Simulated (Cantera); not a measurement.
**Stirred combustor or abatement burner**

A perfectly stirred reactor is fed with C₂H₆ : O₂ : N₂ = 1 : 3.89 : 11 (molar parts), equivalence ratio 0.90, at 5.00 bar; it is adiabatic with a 425 K inlet, and is followed from long to short residence time, starting on the burning branch (τ in s: 0.11, 0.047, 0.019, 0.008, 0.0033, 0.0014, 0.00056, 0.00023, 9.5e-05, 3.9e-05, 1.6e-05).

Computed with Cantera and GRI-Mech 3.0 (53 species, 325 reactions).

```json
[
 {"τ (s)": "0.11", "T (K)": "2498", "x C₂H₆": "2.17e-8", "x O₂": "0.0251", "x H": "0.000611", "x O": "0.00103", "x H₂O": "0.174"},
 {"τ (s)": "0.047", "T (K)": "2498", "x C₂H₆": "5.06e-8", "x O₂": "0.0253", "x H": "0.000618", "x O": "0.00104", "x H₂O": "0.174"},
 {"τ (s)": "0.019", "T (K)": "2498", "x C₂H₆": "1.24e-7", "x O₂": "0.0258", "x H": "0.000635", "x O": "0.00107", "x H₂O": "0.174"},
 {"τ (s)": "0.0080", "T (K)": "2496", "x C₂H₆": "2.91e-7", "x O₂": "0.0266", "x H": "0.000671", "x O": "0.00113", "x H₂O": "0.174"},
 {"τ (s)": "0.0033", "T (K)": "2490", "x C₂H₆": "6.98e-7", "x O₂": "0.0277", "x H": "0.000750", "x O": "0.00123", "x H₂O": "0.173"},
 {"τ (s)": "0.0014", "T (K)": "2474", "x C₂H₆": "1.63e-6", "x O₂": "0.0291", "x H": "0.000917", "x O": "0.00143", "x H₂O": "0.172"},
 {"τ (s)": "0.00056", "T (K)": "2440", "x C₂H₆": "4.02e-6", "x O₂": "0.0312", "x H": "0.00130", "x O": "0.00183", "x H₂O": "0.170"},
 {"τ (s)": "0.00023", "T (K)": "2386", "x C₂H₆": "9.55e-6", "x O₂": "0.0340", "x H": "0.00203", "x O": "0.00250", "x H₂O": "0.167"},
 {"τ (s)": "9.5e-5", "T (K)": "2314", "x C₂H₆": "2.24e-5", "x O₂": "0.0377", "x H": "0.00316", "x O": "0.00339", "x H₂O": "0.163"},
 {"τ (s)": "3.9e-5", "T (K)": "2226", "x C₂H₆": "5.42e-5", "x O₂": "0.0426", "x H": "0.00459", "x O": "0.00427", "x H₂O": "0.159"},
 {"τ (s)": "1.6e-5", "T (K)": "2113", "x C₂H₆": "0.000152", "x O₂": "0.0509", "x H": "0.00559", "x O": "0.00438", "x H₂O": "0.155"}
]
```
x: mole fraction; the columns are a selection and need not sum to one.
